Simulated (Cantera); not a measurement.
A perfectly stirred reactor is fed with 3.20 % C2H6, 20.3 % O2, 76.5 % N2, equivalence ratio 0.55, at 7500 Torr; it is adiabatic with a 450 K inlet, and is followed from long to short residence time, starting on the burning branch (τ in s: 0.028, 0.013, 0.0057, 0.0025, 0.0011, 0.00051, 0.00023, 0.0001, 4.6e-05).

Cantera simulation using GRI-Mech 3.0 (53 species, 325 reactions); the numbers are that mechanism's predictions, not measurements.

Question: Predict: blow-out, bracketed by the residence times tried; x(C2H6) at τ = 28.0 ms; x(O2) at τ = 28.0 ms; x(H2O) at τ = 28.0 ms; x(CH2CO) at τ = 28.0 ms; x(O) at τ = 28.0 ms; x(C2H6) at τ = 1.10 ms; x(O2) at τ = 1.10 ms; x(H2O) at τ = 1.10 ms; x(CH2CO) at τ = 1.10 ms; x(O) at τ = 1.10 ms.

Answer: 
- blow-out, bracketed by the residence times tried: burning at 0.230 ms, out at 0.100 ms
- x(C2H6) at τ = 28.0 ms: 1.96e-6
- x(O2) at τ = 28.0 ms: 0.0901
- x(H2O) at τ = 28.0 ms: 0.0942
- x(CH2CO) at τ = 28.0 ms: 4.12e-6
- x(O) at τ = 28.0 ms: 2.08e-5
- x(C2H6) at τ = 1.10 ms: 2.17e-5
- x(O2) at τ = 1.10 ms: 0.0914
- x(H2O) at τ = 1.10 ms: 0.0935
- x(CH2CO) at τ = 1.10 ms: 4.15e-5
- x(O) at τ = 1.10 ms: 0.000126
